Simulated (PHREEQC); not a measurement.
4.6 g of hydrous ferric oxide (600 m²/g; 0.2 weak and 0.005 strong sites per Fe, Dzombak-Morel constants, diffuse double layer) in 1 kg of water with 0.05 mol/kgw of an inert sodium salt and 0.00036 mol CdCl2 and 0.0013 mol ZnCl2, at 25 °C; the pH is set by adding NaOH or the inert anion's acid. O2 is buffered at 0.21 atm. The system is closed to CO2. No solid was allowed to form.

Model: ion-association model, wateq4f.dat, run in PHREEQC.

| pH | Cd sorbed (%) | Zn sorbed (%) | surface charge σ (C/m²) | surface potential ψ (mV) |
|---|---|---|---|---|
| 3 | 0.0 | 0.0 | 0.359 | 165 |
| 3.5 | 0.0 | 0.1 | 0.340 | 163 |
| 4 | 0.1 | 0.5 | 0.301 | 157 |
| 5 | 3.2 | 12.1 | 0.188 | 134 |
| 5.5 | 6.0 | 23.7 | 0.137 | 118 |
| 6 | 12.9 | 49.2 | 0.098 | 102 |
| 6.5 | 37.7 | 82.5 | 0.069 | 86 |
| 7.5 | 95.8 | 99.5 | 0.028 | 46 |
| 8 | 99.4 | 99.9 | 0.012 | 22 |
| 8.5 | 99.9 | 100.0 | -0.001 | -3 |
| 9 | 100.0 | 100.0 | -0.015 | -28 |
| 10 | 100.0 | 100.0 | -0.055 | -75 |
| 10.5 | 100.0 | 100.0 | -0.085 | -95 |
| 11 | 100.0 | 99.9 | -0.124 | -113 |

Complexes and solids missing from the database can't appear. The oxide is taken as insoluble; below pH 4 it would dissolve.
